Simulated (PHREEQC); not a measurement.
Part of a PHREEQC output (ion-association model, phreeqc.dat) (species under 1e-09 mol/kgw left out):

```
Initial solution 1.

-----------------------------Solution composition------------------------------

	Elements           Molality       Moles

	N(5)              6.900e-03   6.900e-03
	Pb                1.900e-03   1.900e-03

----------------------------Description of solution----------------------------

                                       pH  =   2.546      Charge balance
                                       pe  =   4.000
    Specific Conductance (µS/cm,  25°C)  = 1688
                        Density (g/cm³)  =   0.99769
                               Volume (L)  =   1.00314
                        Activity of water  =   1.000
                 Ionic strength (mol/kgw)  =   8.558e-03
                       Mass of water (kg)  =   1.000e+00
                 Total alkalinity (eq/kg)  =  -3.100e-03
                       Temperature (°C)  =  25.00
                  Electrical balance (eq)  =   1.646e-17
 Percent error, 100*(Cat-|An|)/(Cat+|An|)  =   0.00
                               Iterations  =   8
                                  Total H  = 1.110155e+02
                                  Total O  = 5.552692e+01

----------------------------Distribution of species----------------------------

                                               Log       Log       Log    mole V
   Species          Molality    Activity  Molality  Activity     Gamma  cm³/mol

   H+              3.100e-03   2.847e-03    -2.509    -2.546    -0.037      0.00
   H2O             5.551e+01   9.998e-01     1.744    -0.000     0.000     18.07
N(5)          6.900e-03
   NO3-            6.779e-03   6.137e-03    -2.169    -2.212    -0.043     29.55
   PbNO3+          1.209e-04   1.098e-04    -3.918    -3.959    -0.042     (0)
Pb            1.900e-03
   Pb+2            1.779e-03   1.210e-03    -2.750    -2.917    -0.168    -15.35
   PbNO3+          1.209e-04   1.098e-04    -3.918    -3.959    -0.042     (0)
   PbOH+           9.123e-09   8.285e-09    -8.040    -8.082    -0.042     (0)

------------------------------Saturation indices-------------------------------

  Phase               SI** log IAP   log K(298 K,   1 atm)

  H2(g)           -13.14    -16.24   -3.10  H2
  H2O(g)           -1.50     -0.00    1.50  H2O
  O2(g)           -57.01    -59.90   -2.89  O2
  Pb(OH)2          -5.98      2.17    8.15  Pb(OH)2

**For a gas, SI = log10(fugacity). Fugacity = pressure * phi / 1 atm.
  For ideal gases, phi = 1.
```

Task: What share of the Pb does its main species hold, and what mean charge does dissolved Pb carry?

Result: Pb+2 holds 94 % of the Pb; over all its species the charge per Pb is 1.94.

No solid was allowed to form. Complexes and solids missing from the database can't appear. Rows of some solids may be left out of the saturation table. The pe isn't typed and stays at its default of 4, so the indices of metals, sulfur and redox gases mean little.
